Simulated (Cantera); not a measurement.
What does this Cantera script print?

```python
import numpy as np
import cantera as ct

gas_names = """
    O2 H2O
""".split()
cond_names = """
    Fe(c) FeO(s) Fe2O3(s) Fe3O4(s)
""".split()


# ... load() reads the species with a 1 bar reference pressure and builds the phases ...
species = {s.name: s for s in load("nasa_gas.yaml", gas_names) + load("nasa_condensed.yaml", cond_names)}
T = 1600
g = {n: (s.thermo.h(T) - T * s.thermo.s(T)) / (ct.gas_constant * T * np.log(10)) for n, s in species.items()}
valid = cond_names  # the entries whose range holds T


def stable(la, lb):
    # potentials (over RT ln 10) of the two non-metals from log10 p(O2) and log10 p(H2O) in bar
    mu = {}
    mu["O"] = (g["O2"] + la) / 2
    mu["H"] = (g["H2O"] + lb - 1 * mu["O"]) / 2
    cost = {}
    for n in valid:
        c = species[n].composition
        cost[n] = (g[n] - sum(c.get(e, 0) * m for e, m in mu.items())) / c["Fe"]
    return min(cost, key=cost.get)


results = []
for lb in [0, -1.4, -2.8, -4.1, -5.5, -6.9, -8.2, -9.6, -11]:
    row = [stable(la, lb) for la in [-13, -12.2, -11.4, -10.7, -9.9, -9.1, -8.3, -7.6, -6.8, -6, -5.2, -4.4, -3.7, -2.9, -2.1, -1.3, -0.6, 0.2, 1]]
    results.append(row)
    print(f"{lb:6.1f}  " + " ".join(f"{valid.index(n):x}" for n in row))
print("key: " + ", ".join(f"{i:x} {n}" for i, n in enumerate(valid)))
```

It prints:

```
   0.0  0 0 0 1 1 1 1 1 1 3 3 3 3 3 3 3 2 2 2
  -1.4  0 0 0 1 1 1 1 1 1 3 3 3 3 3 3 3 2 2 2
  -2.8  0 0 0 1 1 1 1 1 1 3 3 3 3 3 3 3 2 2 2
  -4.1  0 0 0 1 1 1 1 1 1 3 3 3 3 3 3 3 2 2 2
  -5.5  0 0 0 1 1 1 1 1 1 3 3 3 3 3 3 3 2 2 2
  -6.9  0 0 0 1 1 1 1 1 1 3 3 3 3 3 3 3 2 2 2
  -8.2  0 0 0 1 1 1 1 1 1 3 3 3 3 3 3 3 2 2 2
  -9.6  0 0 0 1 1 1 1 1 1 3 3 3 3 3 3 3 2 2 2
 -11.0  0 0 0 1 1 1 1 1 1 3 3 3 3 3 3 3 2 2 2
key: 0 Fe(c), 1 FeO(s), 2 Fe2O3(s), 3 Fe3O4(s)
```

Source: NASA polynomial tables (part measured, part estimated), evaluated in Cantera. FeO: taken at fixed stoichiometry. Part of the grid cannot be reached: there another gas would pass 10 bar, or a non-metal would condense.
